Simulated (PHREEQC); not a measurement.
Predominance of S at 10 °C: total S 0.001 mol/kgw, in an inert sodium salt; pH is set by adding NaOH or an inert acid, and the ionic strength runs from 0.0040 to 0.13 mol/kgw over the map. No CO2 enters from the air. The second axis is pe, inside the stability field of water, with full redox equilibrium. Solids allowed: Mirabilite, Sulfur. Others were left out. The polysulfide entries of wateq4f.dat were taken out for this run. Each point names the form that holds most of the S.

All values are PHREEQC results (ion-association model, wateq4f.dat), not measurements.

Task: Which form predominates at each of these points? (1) pH 3, pe 7 (Eh 0.39 V); (2) pH 1, pe 0 (Eh 0.00 V); (3) pH 5, pe 11 (Eh 0.62 V); (4) pH 10, pe -8 (Eh -0.45 V); (5) pH 6, pe -4 (Eh -0.22 V); (6) pH 9, pe -7 (Eh -0.39 V).

Result: (1) SO4-2; (2) H2S (aq); (3) SO4-2; (4) HS-; (5) H2S (aq); (6) HS-.

Phases and species missing from the database can't appear, and slow reactions may keep a real system off this map. At this temperature some constants are extrapolated from 25 °C, and those without enthalpy data are left unchanged.
